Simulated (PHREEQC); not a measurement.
PHREEQC input (ion-association model, phreeqc.dat):

```
SOLUTION 1
  temp 20
  units mol/kgw
  pH 7 charge
  F 0.074
  Cl 0.022
  K 0.022
END
```

Output:

```
Initial solution 1.

-----------------------------Solution composition------------------------------

	Elements           Molality       Moles

	Cl                2.200e-02   2.200e-02
	F                 7.400e-02   7.400e-02
	K                 2.200e-02   2.200e-02

----------------------------Description of solution----------------------------

                                       pH  =   2.112      Charge balance
                                       pe  =   4.000
    Specific Conductance (µS/cm,  20°C)  = 5377
                        Density (g/cm³)  =   0.99992
                               Volume (L)  =   1.00320
                        Activity of water  =   0.998
                 Ionic strength (mol/kgw)  =   3.083e-02
                       Mass of water (kg)  =   1.000e+00
                 Total alkalinity (eq/kg)  =  -7.400e-02
                       Temperature (°C)  =  20.00
                  Electrical balance (eq)  =   6.154e-14
 Percent error, 100*(Cat-|An|)/(Cat+|An|)  =   0.00
                               Iterations  =   8
                                  Total H  = 1.110864e+02
                                  Total O  = 5.550622e+01

----------------------------Distribution of species----------------------------

                                               Log       Log       Log    mole V
   Species          Molality    Activity  Molality  Activity     Gamma  cm³/mol

   H+              8.832e-03   7.719e-03    -2.054    -2.112    -0.059      0.00
   OH-             1.049e-12   8.850e-13   -11.979   -12.053    -0.074     -4.17
   H2O             5.551e+01   9.979e-01     1.744    -0.001     0.000     18.05
Cl            2.200e-02
   Cl-             2.200e-02   1.860e-02    -1.658    -1.731    -0.073     18.04
F             7.400e-02
   HF              6.350e-02   6.395e-02    -1.197    -1.194     0.003     12.26
   F-              7.159e-03   6.039e-03    -2.145    -2.219    -0.074     -1.26
   HF2-            1.673e-03   1.421e-03    -2.777    -2.847    -0.071     21.94
H(0)          8.811e-16
   H2              4.406e-16   4.437e-16   -15.356   -15.353     0.003     28.61
K             2.200e-02
   K+              2.200e-02   1.858e-02    -1.658    -1.731    -0.073      8.95
O(0)          0.000e+00
   O2              0.000e+00   0.000e+00   -63.320   -63.317     0.003     29.98

------------------------------Saturation indices-------------------------------

  Phase               SI** log IAP   log K(293 K,   1 atm)

  H2(g)           -12.26    -15.35   -3.09  H2
  H2O(g)           -1.63     -0.00    1.63  H2O
  O2(g)           -60.46    -63.32   -2.85  O2
  Sylvite          -4.34     -3.46    0.87  KCl

**For a gas, SI = log10(fugacity). Fugacity = pressure * phi / 1 atm.
  For ideal gases, phi = 1.
```

No solid was allowed to form. Rows of some solids may be left out of the saturation table. The pe isn't typed and stays at its default of 4, so the indices of metals, sulfur and redox gases mean little. The printed conductance leaves out ions that have no diffusion coefficient in the database.
